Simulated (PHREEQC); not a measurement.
A made-up water analysis in mmol/kgw, 20 °C, pH 3.96, pe 13: Na 0.77; K 1.88; Ca 1.62; Mg 1.96; Cl 3.42; S(6) 3.09; Ba 0.0124; Li 0.00117; Cu(2) 0.00158; Al 0.00874; Si 0.00256.

Valence states are taken as typed.

The numbers come from PHREEQC with the ion-association model, phreeqc.dat.

Precipitation was switched off in this run.

**Question.** Order these Cu species by the share of Cu that they hold, largest first: CuSO4, Cu+2, CuCl+.

**Answer.** Cu+2 (83 %), CuSO4 (16 %), CuCl+ (0.38 %)

The pH is 3.96 and the ionic strength 0.0141 mol/kgw. The solution is supersaturated, for example in Barite, so a real one may precipitate; this is no full list. Species that the database lacks are ignored.
